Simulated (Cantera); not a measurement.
Standard-state values (1 bar) from the NASA 1993 polynomials, evaluated with Cantera. Values are per mole of reaction as written; species without (g) are pure solids or liquids, kept so even where they would boil at 1 bar.

Task: Between 300 and 1748 K, where is each reaction favourable under standard conditions?
- BaO ⇌ Ba + O(g)
- O3(g) + 3 Ba ⇌ 3 BaO

Result: 
- BaO ⇌ Ba + O(g): ΔG° is 752 kJ at 300 K and 524 kJ at 1748 K; it stays positive (K < 1). ΔH° is 807 kJ and ΔS° 162 J/K at 1748 K.
- O3(g) + 3 Ba ⇌ 3 BaO: ΔG° is -1723 kJ at 300 K and -1418 kJ at 1748 K; it stays negative (K > 1). ΔH° is -1803 kJ and ΔS° -220 J/K at 1748 K.
